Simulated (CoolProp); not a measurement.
A single-stage vapour-compression cycle with the fluid: evaporating at 210.15 K (dew point), condensing at 267.15 K (bubble point), superheat 0 K, subcooling 2 K, compressor efficiency 0.85, no pressure losses. The same conditions are run with several fluids, on thermodynamics alone (safety and materials aside).

Model: reference Helmholtz-energy equation of state of each fluid (C3F8 (R218): Lemmon 2006; CHF3 (R23): Penoncello 2003; R152A: Outcalt 1996; R507A: Lemmon 2003; R13: Platzer 1990; ethylene: Smukala 2000), in CoolProp. The equations of Platzer and Polt are older, rougher fits. Blends and air are pseudo-pure fits.

Problem. Rank C3F8 (R218), CHF3 (R23), R152A, R507A, R13, ethylene by cooling COP, highest first.

Solution. R152A (2.56), R507A (2.42), CHF3 (R23) (2.21), R13 (2.17), C3F8 (R218) (2.10), ethylene (1.95)

| fluid | pressure ratio | discharge temperature (K) | refrigerating effect (kJ/kg) | volumetric capacity (kJ/m³) |
|---|---|---|---|---|
| C3F8 (R218) | 13.1 | 267.2 | 60.2 | 171 |
| CHF3 (R23) | 7.78 | 321.2 | 145 | 1720 |
| R152A | 17.1 | 326.3 | 274 | 129 |
| R507A | 11.9 | 292.2 | 137 | 343 |
| R13 | 6.85 | 294.5 | 83.7 | 1330 |
| ethylene | 5.28 | 320.5 | 245 | 3050 |

The compression ends wet for: C3F8 (R218).
